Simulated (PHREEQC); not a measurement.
PHREEQC input (ion-association model, phreeqc.dat):

```
SOLUTION 1
  temp 70
  units mol/kgw
  pH 7 charge
  C(4) 0.50017
  K 1.0006
  S(6) 0.0003
END
```

Output (species under 1e-08 mol/kgw left out):

```
Initial solution 1.

-----------------------------Solution composition------------------------------

	Elements           Molality       Moles

	C(4)              5.002e-01   5.002e-01
	K                 1.001e+00   1.001e+00
	S(6)              3.000e-04   3.000e-04

----------------------------Description of solution----------------------------

                                       pH  =  10.845      Charge balance
                                       pe  =   4.000
    Specific Conductance (µS/cm,  70°C)  = 141962
                        Density (g/cm³)  =   1.03555
                               Volume (L)  =   1.03283
                        Activity of water  =   0.974
                 Ionic strength (mol/kgw)  =   1.479e+00
                       Mass of water (kg)  =   1.000e+00
                 Total alkalinity (eq/kg)  =   1.000e+00
                       Total CO2 (mol/kg)  =   5.002e-01
                       Temperature (°C)  =  70.00
                  Electrical balance (eq)  =  -1.225e-13
 Percent error, 100*(Cat-|An|)/(Cat+|An|)  =  -0.00
                               Iterations  =   9
                                  Total H  = 1.110547e+02
                                  Total O  = 5.702889e+01

----------------------------Distribution of species----------------------------

                                               Log       Log       Log    mole V
   Species          Molality    Activity  Molality  Activity     Gamma  cm³/mol

   OH-             2.096e-02   1.102e-02    -1.679    -1.958    -0.279     -0.91
   H2O             5.551e+01   9.741e-01     1.744    -0.011     0.000     18.43
C(4)          5.002e-01
   CO3-2           4.789e-01   6.824e-02    -0.320    -1.166    -0.846     -3.02
   HCO3-           2.130e-02   1.309e-02    -1.672    -1.883    -0.212     29.84
   CO2             2.776e-07   3.903e-07    -6.557    -6.409     0.148     36.77
K             1.001e+00
   K+              1.000e+00   5.536e-01     0.000    -0.257    -0.257     10.90
   KSO4-           1.751e-04   1.076e-04    -3.757    -3.968    -0.212     35.82
S(6)          3.000e-04
   KSO4-           1.751e-04   1.076e-04    -3.757    -3.968    -0.212     35.82
   SO4-2           1.249e-04   1.398e-05    -3.904    -4.854    -0.951     22.52

------------------------------Saturation indices-------------------------------

  Phase               SI** log IAP   log K(343 K,   1 atm)

  CO2(g)           -4.56     -6.41   -1.85  CO2
  H2(g)           -29.87    -33.01   -3.14  H2
  H2O(g)           -0.53     -0.01    0.51  H2O
  O2(g)           -10.68    -13.77   -3.09  O2

**For a gas, SI = log10(fugacity). Fugacity = pressure * phi / 1 atm.
  For ideal gases, phi = 1.
```

This is a speciation only: nothing precipitates in the calculation. Caution: at this ionic strength the ion-association model is outside its range; a Pitzer model would be the better tool where its parameters exist. At this temperature some constants are extrapolated from 25 °C, and those without enthalpy data are left unchanged. Rows of some solids may be left out of the saturation table. The pe isn't typed and stays at its default of 4, so the indices of metals, sulfur and redox gases mean little. Solids whose constants lack an enthalpy keep their 25 °C log K in the table.
